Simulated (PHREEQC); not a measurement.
Part of a PHREEQC output (ion-association model, wateq4f.dat) (species under 1e-09 mol/kgw left out):

```
Initial solution 1.

-----------------------------Solution composition------------------------------

	Elements           Molality       Moles

	Cl                6.600e-02   6.600e-02
	Na                3.200e-02   3.200e-02
	Ni                1.400e-01   1.400e-01
	S(6)              1.560e-01   1.560e-01

----------------------------Description of solution----------------------------

                                       pH  =   2.057      Charge balance
                                       pe  =   4.000
                        Activity of water  =   0.994
                 Ionic strength (mol/kgw)  =   3.423e-01
                       Mass of water (kg)  =   1.000e+00
                 Total alkalinity (eq/kg)  =  -6.600e-02
                       Temperature (°C)  =  83.00
                  Electrical balance (eq)  =  -4.025e-16
 Percent error, 100*(Cat-|An|)/(Cat+|An|)  =  -0.00
                               Iterations  =  10
                                  Total H  = 1.110784e+02
                                  Total O  = 5.613022e+01

----------------------------Distribution of species----------------------------

                                               Log       Log       Log    mole V
   Species          Molality    Activity  Molality  Activity     Gamma  cm³/mol

   H+              1.158e-02   8.766e-03    -1.936    -2.057    -0.121      0.00
   H2O             5.551e+01   9.941e-01     1.744    -0.003     0.000     18.58
Cl            6.600e-02
   Cl-             6.253e-02   4.004e-02    -1.204    -1.397    -0.194     (0)
   NiCl+           2.921e-03   2.052e-03    -2.534    -2.688    -0.153     (0)
   NiCl2           2.758e-04   2.984e-04    -3.559    -3.525     0.034     (0)
Na            3.200e-02
   Na+             3.005e-02   2.069e-02    -1.522    -1.684    -0.162     (0)
   NaSO4-          1.947e-03   1.339e-03    -2.711    -2.873    -0.163     (0)
Ni            1.400e-01
   Ni+2            8.372e-02   2.041e-02    -1.077    -1.690    -0.613     (0)
   NiSO4           5.301e-02   5.735e-02    -1.276    -1.241     0.034     (0)
   NiCl+           2.921e-03   2.052e-03    -2.534    -2.688    -0.153     (0)
   NiCl2           2.758e-04   2.984e-04    -3.559    -3.525     0.034     (0)
   Ni(SO4)2-2      7.898e-05   1.925e-05    -4.102    -4.716    -0.613     (0)
   NiOH+           1.381e-08   9.704e-09    -7.860    -8.013    -0.153     (0)
S(6)          1.560e-01
   HSO4-           5.442e-02   3.613e-02    -1.264    -1.442    -0.178     (0)
   NiSO4           5.301e-02   5.735e-02    -1.276    -1.241     0.034     (0)
   SO4-2           4.647e-02   9.492e-03    -1.333    -2.023    -0.690     (0)
   NaSO4-          1.947e-03   1.339e-03    -2.711    -2.873    -0.163     (0)
   Ni(SO4)2-2      7.898e-05   1.925e-05    -4.102    -4.716    -0.613     (0)

------------------------------Saturation indices-------------------------------

  Phase               SI** log IAP   log K(356 K,   1 atm)

  Bunsenite        -7.17      2.42    9.59  NiO
  H2(g)           -12.11    -15.47   -3.36  H2
  H2O(g)           -0.26     -0.00    0.25  H2O
  Halite           -4.77     -3.08    1.69  NaCl
  Mirabilite       -6.57     -5.42    1.15  Na2SO4:10H2O
  Morenosite       -1.72     -3.73   -2.01  NiSO4:7H2O
  Ni(OH)2         -12.02      2.42   14.43  Ni(OH)2
  Ni4(OH)6SO4     -28.46      3.54   32.00  Ni4(OH)6SO4
  O2(g)           -42.66    -45.77   -3.11  O2
  Retgersite       -1.82     -3.73   -1.91  NiSO4:6H2O
  Thenardite       -5.14     -5.39   -0.25  Na2SO4

**For a gas, SI = log10(fugacity). Fugacity = pressure * phi / 1 atm.
  For ideal gases, phi = 1.
```

Problem. What share of the S does its main species hold, and what mean charge does dissolved S carry?

Solution. HSO4- holds 35 % of the S; over all its species the charge per S is -0.96.

This is a speciation only: nothing precipitates in the calculation. Species that the database lacks are ignored. At this temperature some constants are extrapolated from 25 °C, and those without enthalpy data are left unchanged. Rows of some solids may be left out of the saturation table. The pe isn't typed and stays at its default of 4, so the indices of metals, sulfur and redox gases mean little. Solids whose constants lack an enthalpy keep their 25 °C log K in the table.
